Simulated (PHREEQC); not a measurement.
Dissolve 0.2 mol NaHCO3, 0.0018 mol K2HPO4 and 0.0015 mol KCl per kg of water at 35 °C. Closed to the air; pH follows from the charge balance.

Model: ion-association model, phreeqc.dat, run in PHREEQC.

Precipitation was switched off in this run.

Problem. Order these Na species by the share of Na that they hold, largest first: NaHCO3, Na+, NaCO3-.

Solution. Na+ (94 %), NaHCO3 (4.8 %), NaCO3- (1.4 %)

Problem. Order these C species by the share of C that they hold, largest first: NaHCO3, CO3-2, NaCO3-, CO2, HCO3-.

Solution. HCO3- (91 %), NaHCO3 (4.8 %), CO2 (2.1 %), NaCO3- (1.4 %), CO3-2 (0.79 %)

The pH is 7.80 and the ionic strength 0.196 mol/kgw.
